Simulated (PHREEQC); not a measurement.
Part of a PHREEQC output (ion-association model, wateq4f.dat) (species under 1e-09 mol/kgw left out):

```
Initial solution 1.

-----------------------------Solution composition------------------------------

	Elements           Molality       Moles

	Cu(2)             4.300e-02   4.300e-02
	K                 1.400e-03   1.400e-03
	N(5)              8.708e-02   8.708e-02
	Pb                5.400e-04   5.400e-04
	S(6)              1.400e-03   1.400e-03

----------------------------Description of solution----------------------------

                                       pH  =   2.952      Charge balance
                                       pe  =   4.000
                        Activity of water  =   0.998
                 Ionic strength (mol/kgw)  =   1.316e-01
                       Mass of water (kg)  =   1.000e+00
                 Total alkalinity (eq/kg)  =  -1.400e-03
                       Temperature (°C)  =  20.00
                  Electrical balance (eq)  =   5.970e-16
 Percent error, 100*(Cat-|An|)/(Cat+|An|)  =   0.00
                               Iterations  =  10
                                  Total H  = 1.110138e+02
                                  Total O  = 5.577306e+01

----------------------------Distribution of species----------------------------

                                               Log       Log       Log    mole V
   Species          Molality    Activity  Molality  Activity     Gamma  cm³/mol

   H+              1.371e-03   1.118e-03    -2.863    -2.952    -0.089      0.00
   H2O             5.551e+01   9.977e-01     1.744    -0.001     0.000     18.05
Cu(2)         4.300e-02
   Cu+2            4.231e-02   1.578e-02    -1.374    -1.802    -0.428     (0)
   CuSO4           6.873e-04   7.085e-04    -3.163    -3.150     0.013     (0)
   CuOH+           1.875e-07   1.408e-07    -6.727    -6.851    -0.124     (0)
   Cu2(OH)2+2      1.506e-08   5.239e-09    -7.822    -8.281    -0.459     (0)
K             1.400e-03
   K+              1.398e-03   1.042e-03    -2.854    -2.982    -0.128     (0)
   KSO4-           1.974e-06   1.526e-06    -5.705    -5.816    -0.112     (0)
N(5)          8.708e-02
   NO3-            8.692e-02   6.366e-02    -1.061    -1.196    -0.135     (0)
   PbNO3+          1.567e-04   1.203e-04    -3.805    -3.920    -0.115     (0)
Pb            5.400e-04
   Pb+2            3.674e-04   1.278e-04    -3.435    -3.894    -0.459     (0)
   PbNO3+          1.567e-04   1.203e-04    -3.805    -3.920    -0.115     (0)
   PbSO4           1.588e-05   1.637e-05    -4.799    -4.786     0.013     (0)
   Pb(SO4)2-2      5.625e-08   1.956e-08    -7.250    -7.709    -0.459     (0)
   PbOH+           2.896e-09   2.224e-09    -8.538    -8.653    -0.115     (0)
S(6)          1.400e-03
   CuSO4           6.873e-04   7.085e-04    -3.163    -3.150     0.013     (0)
   SO4-2           6.654e-04   2.278e-04    -3.177    -3.643    -0.466     (0)
   HSO4-           2.929e-05   2.225e-05    -4.533    -4.653    -0.120     (0)
   PbSO4           1.588e-05   1.637e-05    -4.799    -4.786     0.013     (0)
   KSO4-           1.974e-06   1.526e-06    -5.705    -5.816    -0.112     (0)
   Pb(SO4)2-2      5.625e-08   1.956e-08    -7.250    -7.709    -0.459     (0)

------------------------------Saturation indices-------------------------------

  Phase               SI** log IAP   log K(293 K,   1 atm)

  Anglesite         0.28     -7.54   -7.82  PbSO4
  Antlerite        -5.54      2.75    8.29  Cu3(OH)4SO4
  Brochantite      -8.49      6.85   15.34  Cu4(OH)6SO4
  Chalcanthite     -2.79     -5.45   -2.66  CuSO4:5H2O
  Cu(OH)2          -4.73      4.10    8.83  Cu(OH)2
  Cu2(OH)3NO3      -5.40      4.05    9.46  Cu2(OH)3NO3
  CuOCuSO4        -13.32     -1.34   11.97  CuO:CuSO4
  CuSO4            -8.68     -5.44    3.24  CuSO4
  H2(g)           -13.90    -17.03   -3.13  H2
  H2O(g)           -1.64     -0.00    1.64  H2O
  Langite         -10.43      6.85   17.29  Cu4(OH)6SO4:H2O
  Larnakite        -5.33     -5.53   -0.20  PbO:PbSO4
  Litharge        -10.92      2.01   12.92  PbO
  Massicot        -11.11      2.01   13.12  PbO
  Minium          -55.05     19.93   74.97  Pb3O4
  O2(g)           -57.11    -59.96   -2.85  O2
  Pb(OH)2          -6.32      2.01    8.32  Pb(OH)2
  Pb2O(OH)2       -22.18      4.02   26.20  PbO:Pb(OH)2
  Pb2O3           -43.12     17.92   61.04  Pb2O3
  Pb3O2SO4        -14.18     -3.52   10.66  PbSO4:2PbO
  Pb4(OH)6SO4     -22.61     -1.51   21.10  Pb4(OH)6SO4
  Pb4O3SO4        -24.05     -1.51   22.54  PbSO4:3PbO
  PbMetal         -16.16    -11.89    4.26  Pb
  PbO:0.3H2O      -10.97      2.01   12.98  PbO:0.33H2O
  Plattnerite     -34.27     15.91   50.18  PbO2
  Tenorite         -3.71      4.10    7.81  CuO

**For a gas, SI = log10(fugacity). Fugacity = pressure * phi / 1 atm.
  For ideal gases, phi = 1.
```

Task: What share of the Cu does its main species hold, and what mean charge does dissolved Cu carry?

Result: Cu+2 holds 98 % of the Cu; over all its species the charge per Cu is 1.97.

Precipitation was switched off in this run. The solution is supersaturated, for example in Anglesite, so a real one may precipitate; this is no full list. Rows of some solids may be left out of the saturation table. The pe isn't typed and stays at its default of 4, so the indices of metals, sulfur and redox gases mean little.
